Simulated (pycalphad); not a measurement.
All values are pycalphad results on the COST 507 light-alloy database (1999) (1 atm), not direct measurements. The data set is of 1999 and partly superseded. Amounts are mole fractions of atoms.

Task: Give the equilibrium state of Si-60.23Cu (wt.%) at 777 °C.

Result: 
```
T = 1050.00 K, P = 101325 Pa, N = 1 mol of atoms
G = -42341 J/mol, H = 20320 J/mol, S = 59.68 J/(mol K)  (SER reference)
chemical potentials (J/mol): Si -32780, Cu -56623
phase             fraction      x(Si)      x(Cu)
CU19SI6_ETA         0.5276     0.2400     0.7600
DIAMOND_A4          0.4724     1.0000       none
```

Task: Give the equilibrium state of Si-60.23Cu (wt.%) at 877 °C.

Result: 
```
T = 1150.00 K, P = 101325 Pa, N = 1 mol of atoms
G = -48847 J/mol, H = 29679 J/mol, S = 68.28 J/(mol K)  (SER reference)
chemical potentials (J/mol): Si -37765, Cu -65402
phase             fraction      x(Si)      x(Cu)
LIQUID              0.6114     0.3441     0.6559
DIAMOND_A4          0.3886     1.0000       none
```

Database names, with the compositions (at.%) that they take in these runs: CU19SI6_ETA: Cu 76 Si 24. DIAMOND_A4 is diamond (Si). An entry "none" or "no" means that the model of the phase leaves that element out.
